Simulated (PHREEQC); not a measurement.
## Acid mine or pickling water (model solution)

A made-up water analysis in mmol/kgw, 25 °C, pH 2.95, pe 11.4:

| constituent | mmol/kgw |
|---|---|
| Na | 2.14 |
| K | 0.14 |
| Ca | 2.3 |
| Mg | 0.225 |
| Cl | 1.64 |
| S(6) | 4.07 |
| Si | 0.0797 |
| Mn(2) | 0.0916 |

Valence states are taken as typed.

Computed with PHREEQC (ion-association model, wateq4f.dat).

### Question
Give the saturation index SI = log(IAP/K) of SiO2(a) (SiO2), Epsomite (MgSO4:7H2O), Gypsum (CaSO4:2H2O), before anything precipitates. Which could form?

### Answer
SiO2(a) -1.39; Epsomite -4.50; Gypsum -1.04. All of them are undersaturated. (pH 2.95.)
